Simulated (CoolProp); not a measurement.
The fluid at 371.55 K and 9.91 MPa is throttled through a valve to 3.66 MPa with no heat exchange. The same conditions are run with several fluids, on thermodynamics alone (safety and materials aside).

The numbers come from the reference Helmholtz-energy equation of state of each fluid (acetone: Lemmon 2006; propylene glycol: Eisenbach 2021; toluene: Lemmon 2006; vinyl chloride: Thol 2022; trans-2-butene: Lemmon 2005) in CoolProp.

Problem. Rank acetone, propylene glycol, toluene, vinyl chloride, trans-2-butene by temperature change (K), highest first.

Solution. toluene (+2.2), propylene glycol (+1.5), acetone (+1.3), trans-2-butene (-0.3), vinyl chloride (-0.9)

```csv
fluid,final density (kg/m³)
acetone,701
propylene glycol,975
toluene,794
vinyl chloride,749
trans-2-butene,505
```
